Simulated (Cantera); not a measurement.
Mixture: C2H4 : O2 : N2 = 1 : 3.85 : 14.6 (molar parts), at 750 Torr, adiabatic and at constant volume. Ignition delay is the time to a rise of 400 K.

Detailed kinetics in Cantera: GRI-Mech 3.0 (53 species, 325 reactions). GRI-Mech 3.0 was tuned for natural gas; its chemistry of ethylene as a main component is partial and can be far from experiment.

**Question.** What does this change do: constant pressure in place of constant volume?

**Answer.** 
| quantity | before | after |
|---|---|---|
| delay at 1075 K | 13.1 ms | 13.2 ms |
| delay at 1150 K | 1.32 ms | 1.34 ms |
| delay at 1225 K | 0.242 ms | 0.250 ms |
| delay at 1300 K | 0.105 ms | 0.110 ms |
| delay at 1375 K | 61.8 µs | 65.5 µs |
| delay at 1450 K | 41.5 µs | 44.2 µs |
| apparent activation energy between 1300 and 1450 K | 97 kJ/mol | 96 kJ/mol |

**Question.** What does this change do: C2H4 1 to 1.3 parts?

**Answer.** 
```csv
quantity,before,after
delay at 1075 K,13.1 ms,16.1 ms
delay at 1150 K,1.32 ms,1.56 ms
delay at 1225 K,0.242 ms,0.256 ms
delay at 1300 K,0.105 ms,0.101 ms
delay at 1375 K,61.8 µs,57.8 µs
delay at 1450 K,41.5 µs,38.2 µs
apparent activation energy between 1300 and 1450 K,97 kJ/mol,100 kJ/mol
```
